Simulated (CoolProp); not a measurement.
The fluid at 298.15 K and 0.0306 MPa (gas) is heated at constant pressure to 384.1 K. The same conditions are run with several fluids, on thermodynamics alone (safety and materials aside).

Model: reference Helmholtz-energy equation of state of each fluid (R1336mzz(Z): McLinden 2020; R507A: Lemmon 2003; trans-2-butene: Lemmon 2005; propyne: Polt 1992; 1-butene: Lemmon 2005), in CoolProp. The equations of Platzer and Polt are older, rougher fits. Blends and air are pseudo-pure fits.

Q: Rank R1336mzz(Z), R507A, trans-2-butene, propyne, 1-butene by heat (kJ/kg), highest first.

A: trans-2-butene (148), 1-butene (145), propyne (142), R507A (80.4), R1336mzz(Z) (79.5)

| fluid | final density (kg/m³) |
|---|---|
| R1336mzz(Z) | 1.58 |
| R507A | 0.949 |
| trans-2-butene | 0.540 |
| propyne | 0.385 |
| 1-butene | 0.539 |
